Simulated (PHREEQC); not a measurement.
Model water analysis in mmol/kgw, 35 °C, pH 7.14:

| constituent | mmol/kgw |
|---|---|
| Na | 188 |
| K | 3.82 |
| Ca | 15.4 |
| Mg | 0.683 |
| Cl | 223 |
| S(6) | 2.84 |
| Alkalinity (meq/kgw) | 0.812 |
| Ba | 0.02 |

Valence states are taken as typed.

The numbers come from PHREEQC with the Pitzer model, pitzer.dat.

No solid was allowed to form.

Predict the activity of water.

activity of water 0.993.

In which forms is C present?

HCO3- 90 %, CO2 9.8 % of the C.

Saturation is exceeded, for instance for Barite; the values hold only as long as no solid forms.
